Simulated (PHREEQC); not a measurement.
Cooling-tower water

A made-up water analysis in mg/L, 53 °C, pH 7.62, pe 10.6:

| constituent | mg/L |
|---|---|
| Na | 417 |
| K | 30.4 |
| Ca | 131 |
| Mg | 83.4 |
| Cl | 600 |
| S(6) as SO4 | 433 |
| Alkalinity as HCO3 | 360 |
| Ba | 2.75 |
| B | 0.136 |
| Pb | 10.4 |
| Br | 27.2 |

Na is adjusted to close the charge balance.
Valence states are taken as typed.

Computed with PHREEQC (ion-association model, phreeqc.dat).

This is a speciation only: nothing precipitates in the calculation.

**Question.** What ionic strength, specific conductance does the model give?

**Answer.** ionic strength 0.0373 mol/kgw; specific conductance 5190 µS/cm.

**Question.** In which forms is Pb present?

**Answer.** PbCO3 90 %, Pb(CO3)2-2 6.1 %, PbHCO3+ 1.7 %, Pb+2 0.9 %, PbCl+ 0.5 % of the Pb.

The solution is supersaturated, for example in Barite, Pb(OH)2, so a real one may precipitate; this is no full list. Constants without temperature data keep their 25 °C values here.
